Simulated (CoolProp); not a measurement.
A single-stage vapour-compression cycle with the fluid: evaporating at 215.15 K (dew point), condensing at 254.15 K (bubble point), superheat 8 K, subcooling 0 K, compressor efficiency 0.7, no pressure losses. The same conditions are run with several fluids, on thermodynamics alone (safety and materials aside).

Model: reference Helmholtz-energy equation of state of each fluid (C2F6 (R116): Lemmon 2006; R125: Lemmon 2005; R1234yf: Lemmon 2022; isobutane: Bücker 2006; R507A: Lemmon 2003; C3F8 (R218): Lemmon 2006), in CoolProp. Blends and air are pseudo-pure fits.

Q: Rank C2F6 (R116), R125, R1234yf, isobutane, R507A, C3F8 (R218) by cooling COP, highest first.

A: isobutane (3.37), R1234yf (3.29), R507A (3.25), R125 (3.22), C3F8 (R218) (3.08), C2F6 (R116) (2.83)

```
fluid        pressure ratio  discharge temperature (K)  refrigerating effect (kJ/kg)  volumetric capacity (kJ/m³)
-----------  --------------  -------------------------  ----------------------------  ---------------------------
C2F6 (R116)            4.06                      269.7                          71.0                         1520
R125                   5.77                      284.3                           130                          525
R1234yf                6.62                      284.3                           154                          228
isobutane              7.20                      291.2                           331                          110
R507A                  5.73                      290.6                           161                          502
C3F8 (R218)            6.13                      263.9                          79.9                          287
```
